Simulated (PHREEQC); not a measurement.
0.2 g of hydrous ferric oxide (600 m²/g; 0.2 weak and 0.005 strong sites per Fe, Dzombak-Morel constants, diffuse double layer) in 1 kg of water with 0.001 mol/kgw of an inert sodium salt and 3.3e-05 mol CdCl2, at 25 °C; the pH is set by adding NaOH or the inert anion's acid. O2 is buffered at 0.21 atm. The system is closed to CO2. Nothing may precipitate in this run.

Equilibrium calculation in PHREEQC: ion-association model, wateq4f.dat.

Question: Predict Cd sorbed (%), surface charge σ (C/m²), surface potential ψ (mV) at pH = 6.25, 9.62.

Answer: 
| pH | Cd sorbed (%) | surface charge σ (C/m²) | surface potential ψ (mV) |
|---|---|---|---|
| 6.25 | 20.7 | 0.015 | 107 |
| 9.62 | 100.0 | -0.009 | -78 |
